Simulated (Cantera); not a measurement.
Charge: 1 mol Ti(NMe2)4, 0.54 mol CH4, 28 mol H2, equilibrated at 875 °C and 13.3 mbar.

Equilibrium computed with Cantera from the NASA thermochemical tables; the gas is ideal and each condensed phase is pure. Candidate condensed phases: C, C6H6, C7H8, C8H18, Ti, TiC, TiN; 93 gas species. The feed counts by its element totals alone. TiN: taken at fixed stoichiometry. Equilibrium is a limit: real reactors are often held back by kinetics, nucleation or transport.

Base state: H2 0.964, N2 0.0352, CH4 0.000295 (mole fractions); condensed: C(graphite) + TiN(s).

What changes in the equilibrium state with this change: temperature from 875 °C to 1300 °C?


```
species            before     after
----------------  -------  --------
H2                  0.964     0.953
N2                 0.0352    0.0462
HCN               7.52e-6  0.000362
H                 6.09e-7  0.000344
C2H2 (acetylene)  3.58e-8   1.97e-5
C(graphite), mol     8.53      7.52
TiN(s), mol          1.00         0
TiC(s), mol             0      1.00
```
TiC: taken at fixed stoichiometry.
